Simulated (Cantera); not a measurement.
Input: 1 mol C2F6, 0.15 mol F2, 0.57 mol H2, equilibrated at 10.0 mbar.

These are equilibrium values from Cantera (NASA tables, ideal gas, pure condensed phases), not measurements of a reactor. The feed counts by its element totals alone. Gases not in the tables: C2F6 and larger saturated fluorocarbons. Equilibrium is a limit: real reactors are often held back by kinetics, nucleation or transport. All values below are at 2323 K.

```json
[
 {"species": "HF", "before": "0.292", "after": "0.732"},
 {"species": "F", "before": "0.276", "after": "0.153"},
 {"species": "CF2", "before": "0.328", "after": "0.101"},
 {"species": "CF4", "before": "0.0886", "after": "0.00841"},
 {"species": "CF3", "before": "0.00971", "after": "0.00166"},
 {"species": "H", "before": "1.59e-5", "after": "7.21e-5"},
 {"species": "C2F2", "before": "1.55e-5", "after": "4.77e-6"},
 {"species": "CF", "before": "0.00501", "after": "0.00278"},
 {"species": "C(graphite), mol", "before": "0.315", "after": "0.667"}
]
```
Gas species are given as mole fractions.

Name the change that produced these shifts.
A) H2 from 0.57 to 0.15 mol
B) pressure from 10.0 mbar to 5.00 mbar
C) H2 from 0.57 to 12 mol
D) C2F6 replaced by CHF3

D, C2F6 replaced by CHF3
